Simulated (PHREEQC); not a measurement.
Solution A (0.012 mol/kgw CdCl2, 0.0011 mol/kgw KCl and 0.0012 mol/kgw MnSO4) is mixed with solution B (170 mmol/kgw NaNO3) at 45 °C; shares are by mass of water, 1 kg in all. No oxygen is let in. No CO2 enters from the air. No solid was allowed to form.

Computed with PHREEQC (ion-association model, wateq4f.dat).

| share of solution B | pH | Mn+2 (mol/kgw) | SO4-2 (mol/kgw) |
|---|---|---|---|
| 0 | 5.73 | 0.00109 | 0.000754 |
| 0.05 | [?] | 0.00105 | 0.000740 |
| 0.1 | 5.77 | 0.00100 | 0.000719 |
| 0.15 | 5.79 | 0.000954 | 0.000693 |
| 0.2 | 5.82 | 0.000903 | 0.000663 |
| 0.25 | 5.84 | 0.000851 | 0.000631 |
| 0.3 | 5.86 | 0.000798 | 0.000596 |
| 0.35 | 5.88 | 0.000744 | 0.000559 |
| 0.4 | 5.91 | 0.000690 | 0.000521 |
| 0.45 | 5.94 | 0.000634 | 0.000482 |
| 0.5 | [?] | 0.000578 | 0.000441 |
| 0.55 | 5.99 | 0.000522 | 0.000400 |
| 0.6 | 6.03 | 0.000465 | 0.000358 |
| 0.65 | 6.06 | 0.000408 | 0.000315 |
| 0.7 | 6.10 | [?] | [?] |
| 0.75 | 6.15 | 0.000293 | 0.000227 |
| 0.8 | 6.21 | [?] | 0.000183 |
| 0.85 | 6.27 | 0.000176 | 0.000138 |
| 0.9 | 6.36 | 0.000118 | 9.24e-5 |
| 0.95 | 6.47 | 5.89e-5 | 4.64e-5 |
| 1 | 6.68 | 0 | 0 |

Task: Some entries are withheld; supply them.

Result: 
- 0.05, pH: 5.75
- 0.5, pH: 5.96
- 0.7, Mn+2 (mol/kgw): 0.000350
- 0.7, SO4-2 (mol/kgw): 0.000271
- 0.8, Mn+2 (mol/kgw): 0.000234

At this temperature some constants are extrapolated from 25 °C, and those without enthalpy data are left unchanged.
